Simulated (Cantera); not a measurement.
A Cantera script and its output.

```python
import numpy as np
import cantera as ct

gas = ct.Solution("gri30.yaml")
gas.TPX = 1598, 380000, {'CH3OH': 1, 'O2': 1.36, 'N2': 5.13}
reactor = ct.IdealGasConstPressureReactor(gas, energy="on", clone=False)
net = ct.ReactorNet([reactor])
net.rtol, net.atol = 1e-08, 1e-16
show = ['CH3OH', 'O2', 'CH2O', 'H2O2', 'NO', 'CH2CO', 'C2H2']
times = np.geomspace(1e-06, 2, 14)

steps = ct.SolutionArray(gas, extra=["t"])
rows = []
print(f"{'t/s':>10s}{'T/K':>9s}{'P/Pa':>11s}" + "".join(f"{s:>11s}" for s in show))
for t in times:
    while net.time < t:
        t_next = net.step()
        steps.append(gas.state, t=t_next)
    rows.append([np.interp(t, steps.t, y) for y in (steps.T, steps.P, *steps(*show).X.T)])
    print(f"{t:10.3e}{rows[-1][0]:9.1f}{rows[-1][1]:11.4g}" + "".join(f"{x:11.3e}" for x in rows[-1][2:]))
rate = np.gradient(steps.T, steps.t)
print("integrator steps:", len(steps.t))
if steps.T.max() > steps.T[0] + 200:
    print(f"time of steepest temperature rise: {steps.t[rate.argmax()]:.4e} s")
gas.TPX = 1598, 380000, {'CH3OH': 1, 'O2': 1.36, 'N2': 5.13}
gas.equilibrate("HP")
print(f"equilibrium (HP): T = {gas.T:.1f} K  " + "  ".join(f"{s} {gas[s].X[0]:.3e}" for s in show))
```

Output:

```
       t/s      T/K       P/Pa      CH3OH         O2       CH2O       H2O2         NO      CH2CO       C2H2
 1.000e-06   1597.9    3.8e+05  1.333e-01  1.815e-01  1.047e-04  3.528e-07  1.598e-13  7.223e-12  8.436e-11
 3.053e-06   1598.0    3.8e+05  1.329e-01  1.812e-01  4.199e-04  8.539e-06  6.505e-13  7.847e-11  2.688e-10
 9.319e-06   1600.7    3.8e+05  1.301e-01  1.795e-01  2.722e-03  1.213e-04  3.933e-12  1.396e-09  9.731e-10
 2.845e-05   2040.3    3.8e+05  1.278e-02  9.903e-02  2.155e-02  2.365e-04  1.821e-08  7.961e-06  4.947e-07
 8.685e-05   2864.8    3.8e+05  3.666e-15  1.587e-02  1.901e-09  6.834e-07  1.058e-03  5.697e-16  6.013e-17
 2.651e-04   2862.7    3.8e+05  3.800e-15  1.479e-02  1.934e-09  6.605e-07  4.039e-03  5.927e-16  6.423e-17
 8.094e-04   2855.4    3.8e+05  3.992e-15  1.356e-02  1.980e-09  6.250e-07  7.913e-03  6.193e-16  6.797e-17
 2.471e-03   2853.7    3.8e+05  4.036e-15  1.329e-02  1.991e-09  6.173e-07  8.753e-03  6.252e-16  6.882e-17
 7.543e-03   2853.7    3.8e+05  4.036e-15  1.329e-02  1.991e-09  6.173e-07  8.756e-03  6.252e-16  6.882e-17
 2.303e-02   2853.7    3.8e+05  4.036e-15  1.329e-02  1.991e-09  6.173e-07  8.756e-03  6.252e-16  6.882e-17
 7.030e-02   2853.7    3.8e+05  4.036e-15  1.329e-02  1.991e-09  6.173e-07  8.756e-03  6.252e-16  6.882e-17
 2.146e-01   2853.7    3.8e+05  4.036e-15  1.329e-02  1.991e-09  6.173e-07  8.756e-03  6.252e-16  6.882e-17
 6.551e-01   2853.7    3.8e+05  4.036e-15  1.329e-02  1.991e-09  6.173e-07  8.756e-03  6.252e-16  6.882e-17
 2.000e+00   2853.7    3.8e+05  4.036e-15  1.329e-02  1.991e-09  6.173e-07  8.756e-03  6.252e-16  6.882e-17
integrator steps: 1710
time of steepest temperature rise: 2.8951e-05 s
equilibrium (HP): T = 2853.7 K  CH3OH 4.203e-15  O2 1.329e-02  CH2O 1.991e-09  H2O2 6.173e-07  NO 8.756e-03  CH2CO 6.787e-16  C2H2 7.341e-17
```

Cantera simulation using GRI-Mech 3.0 (53 species, 325 reactions); the numbers are that mechanism's predictions, not measurements. GRI-Mech 3.0 was tuned for natural gas; its chemistry of methanol as a main component is partial and can be far from experiment.
